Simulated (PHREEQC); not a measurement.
Part of a PHREEQC output (ion-association model, phreeqc.dat) (species under 1e-09 mol/kgw left out):

```
Initial solution 1.

-----------------------------Solution composition------------------------------

	Elements           Molality       Moles

	B                 1.900e-02   1.900e-02
	F                 1.900e-03   1.900e-03
	N(-3)             4.400e-04   4.400e-04
	Si                1.700e-04   1.700e-04

----------------------------Description of solution----------------------------

                                       pH  =   3.308      Charge balance
                                       pe  =   4.000
    Specific Conductance (µS/cm,  25°C)  = 240
                        Density (g/cm³)  =   0.99752
                               Volume (L)  =   1.00372
                        Activity of water  =   1.000
                 Ionic strength (mol/kgw)  =   9.494e-04
                       Mass of water (kg)  =   1.000e+00
                 Total alkalinity (eq/kg)  =  -1.460e-03
                       Temperature (°C)  =  25.00
                  Electrical balance (eq)  =   1.754e-15
 Percent error, 100*(Cat-|An|)/(Cat+|An|)  =   0.00
                               Iterations  =  11
                                  Total H  = 1.110724e+02
                                  Total O  = 5.556341e+01

----------------------------Distribution of species----------------------------

                                               Log       Log       Log    mole V
   Species          Molality    Activity  Molality  Activity     Gamma  cm³/mol

   H+              5.083e-04   4.917e-04    -3.294    -3.308    -0.014      0.00
   H2O             5.551e+01   9.996e-01     1.744    -0.000     0.000     18.07
B             1.900e-02
   H3BO3           1.871e-02   1.871e-02    -1.728    -1.728     0.000     39.23
   BF2(OH)2-       1.619e-04   1.563e-04    -3.791    -3.806    -0.015     (0)
   BF4-            6.966e-05   6.728e-05    -4.157    -4.172    -0.015     (0)
   BF3OH-          5.509e-05   5.321e-05    -4.259    -4.274    -0.015     (0)
   BF(OH)3-        4.867e-06   4.701e-06    -5.313    -5.328    -0.015     (0)
   H2BO3-          2.267e-08   2.190e-08    -7.644    -7.660    -0.015     (0)
F             1.900e-03
   F-              6.534e-04   6.310e-04    -3.185    -3.200    -0.015     -1.32
   HF              4.652e-04   4.653e-04    -3.332    -3.332     0.000     12.50
   BF2(OH)2-       1.619e-04   1.563e-04    -3.791    -3.806    -0.015     (0)
   BF4-            6.966e-05   6.728e-05    -4.157    -4.172    -0.015     (0)
   BF3OH-          5.509e-05   5.321e-05    -4.259    -4.274    -0.015     (0)
   BF(OH)3-        4.867e-06   4.701e-06    -5.313    -5.328    -0.015     (0)
   HF2-            1.166e-06   1.127e-06    -5.933    -5.948    -0.015     22.06
   SiF6-2          1.085e-06   9.450e-07    -5.965    -6.025    -0.060     42.57
N(-3)         4.400e-04
   NH4+            4.400e-04   4.247e-04    -3.357    -3.372    -0.015     17.96
Si            1.700e-04
   H4SiO4          1.689e-04   1.690e-04    -3.772    -3.772     0.000     52.08
   SiF6-2          1.085e-06   9.450e-07    -5.965    -6.025    -0.060     42.57

------------------------------Saturation indices-------------------------------

  Phase               SI** log IAP   log K(298 K,   1 atm)

  Chalcedony       -0.22     -3.77   -3.55  SiO2
  H2(g)           -14.67    -17.77   -3.10  H2
  H2O(g)           -1.50     -0.00    1.50  H2O
  NH3(g)          -11.10     -9.31    1.80  NH3
  O2(g)           -53.95    -56.85   -2.89  O2
  Quartz            0.21     -3.77   -3.98  SiO2
  SiO2(a)          -1.06     -3.77   -2.71  SiO2

**For a gas, SI = log10(fugacity). Fugacity = pressure * phi / 1 atm.
  For ideal gases, phi = 1.
```

Question: What share of the F does its main species hold, and what mean charge does dissolved F carry?

Answer: F- holds 34 % of the F; over all its species the charge per F is -0.50.

Precipitation was switched off in this run. The solution is supersaturated, for example in Quartz (slow to form), so a real one may precipitate; this is no full list. Species that the database lacks are ignored. SiF6-2 is the database's only silicon fluoride. Real BF4- forms and hydrolyses slowly; the run takes it at equilibrium. Rows of some solids may be left out of the saturation table. The pe isn't typed and stays at its default of 4, so the indices of metals, sulfur and redox gases mean little. The printed conductance leaves out ions that have no diffusion coefficient in the database.
